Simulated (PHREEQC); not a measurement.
Part of a PHREEQC output (ion-association model, phreeqc.dat) (species under 1e-09 mol/kgw left out):

```
Initial solution 1.

-----------------------------Solution composition------------------------------

	Elements           Molality       Moles

	Cu(2)             1.200e-02   1.200e-02
	S(6)              2.220e-01   2.220e-01

----------------------------Description of solution----------------------------

                                       pH  =   0.780      Charge balance
                                       pe  =   4.000
    Specific Conductance (µS/cm,  65°C)  = 136085
                        Density (g/cm³)  =   0.99416
                               Volume (L)  =   1.02852
                        Activity of water  =   0.992
                 Ionic strength (mol/kgw)  =   2.575e-01
                       Mass of water (kg)  =   1.000e+00
                 Total alkalinity (eq/kg)  =  -4.200e-01
                       Temperature (°C)  =  65.00
                  Electrical balance (eq)  =  -5.689e-12
 Percent error, 100*(Cat-|An|)/(Cat+|An|)  =  -0.00
                               Iterations  =  10
                                  Total H  = 1.114324e+02
                                  Total O  = 5.639422e+01

----------------------------Distribution of species----------------------------

                                               Log       Log       Log    mole V
   Species          Molality    Activity  Molality  Activity     Gamma  cm³/mol

   H+              2.143e-01   1.661e-01    -0.669    -0.780    -0.111      0.00
   H2O             5.551e+01   9.924e-01     1.744    -0.003     0.000     18.37
Cu(2)         1.200e-02
   Cu+2            9.733e-03   2.716e-03    -2.012    -2.566    -0.554    -26.31
   CuSO4           2.267e-03   2.405e-03    -2.645    -2.619     0.026     16.25
S(6)          2.220e-01
   HSO4-           2.057e-01   1.479e-01    -0.687    -0.830    -0.143     42.01
   SO4-2           1.403e-02   3.400e-03    -1.853    -2.469    -0.616     18.48
   CuSO4           2.267e-03   2.405e-03    -2.645    -2.619     0.026     16.25

------------------------------Saturation indices-------------------------------

  Phase               SI** log IAP   log K(338 K,   1 atm)

  H2(g)            -9.72    -12.86   -3.14  H2
  H2O(g)           -0.61     -0.00    0.61  H2O
  O2(g)           -52.20    -55.28   -3.08  O2

**For a gas, SI = log10(fugacity). Fugacity = pressure * phi / 1 atm.
  For ideal gases, phi = 1.
```

Task: What share of the S does its main species hold, and what mean charge does dissolved S carry?

Result: HSO4- holds 93 % of the S; over all its species the charge per S is -1.05.

This is a speciation only: nothing precipitates in the calculation. At this temperature some constants are extrapolated from 25 °C, and those without enthalpy data are left unchanged. Rows of some solids may be left out of the saturation table. The pe isn't typed and stays at its default of 4, so the indices of metals, sulfur and redox gases mean little. Solids whose constants lack an enthalpy keep their 25 °C log K in the table.
